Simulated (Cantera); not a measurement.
Ignition delay

Mixture: C₂H₄ : O₂ : N₂ = 1 : 4.84 : 19.8 (molar parts), equivalence ratio 0.62, at 12.8 atm, adiabatic and at constant pressure. Ignition delay is the time to a rise of 400 K.

Model: GRI-Mech 3.0 (53 species, 325 reactions), integrated in Cantera. GRI-Mech 3.0 was tuned for natural gas; its chemistry of ethylene as a main component is partial and can be far from experiment. The pressure lies above the range GRI-Mech 3.0 was tuned for (to about 10 atm). Where the delays flatten at high temperature, the 400 K rule measures the pace of heat release, not the induction time.

```json
[
 {"T0 (K)": "1275", "delay (ms)": "0.202"},
 {"T0 (K)": "1325", "delay (ms)": "0.0727"},
 {"T0 (K)": "1375", "delay (ms)": "0.0284"},
 {"T0 (K)": "1425", "delay (ms)": "0.0132"},
 {"T0 (K)": "1475", "delay (ms)": "0.00766"},
 {"T0 (K)": "1525", "delay (ms)": "0.00513"},
 {"T0 (K)": "1575", "delay (ms)": "0.00374"},
 {"T0 (K)": "1625", "delay (ms)": "0.00288"},
 {"T0 (K)": "1675", "delay (ms)": "0.00230"},
 {"T0 (K)": "1725", "delay (ms)": "0.00189"}
]
```

- apparent activation energy between 1625 and 1725 K = 98 kJ/mol
